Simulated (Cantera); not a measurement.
Predominance diagram of Fe at 1252 °C against the partial pressures of O₂ and S₂ (log10, bar). Cantera with NASA thermochemical tables; ideal gases at 1 bar, condensed phases pure. Candidates: Fe(γ), FeO(s), FeS(l), Fe₂O₃(s), Fe₃O₄(s). Only these pure phases compete in this equilibrium. FeO, FeS: taken at fixed stoichiometry.

Question: Which phase is stable at these pairs, and which metal-bearing vapour leads over it? (-11, -5.8); (-21, -2.9); (-18, -1.5); (-14, -4.4); (-20, -13.1); (-17, -14.5); (-18, -7.3)

Answer: 
```
log p(O₂)  log p(S₂)   phase  chief vapour  log p (bar)
---------  ---------  ------  ------------  -----------
-11             -5.8  FeO(s)            Fe         -7.0
-21             -2.9  FeS(l)            Fe         -7.5
-18             -1.5  FeS(l)            Fe         -8.2
-14             -4.4  FeS(l)            Fe         -6.7
-20            -13.1   Fe(γ)            Fe         -6.6
-17            -14.5   Fe(γ)            Fe         -6.6
-18             -7.3   Fe(γ)            Fe         -6.6
```
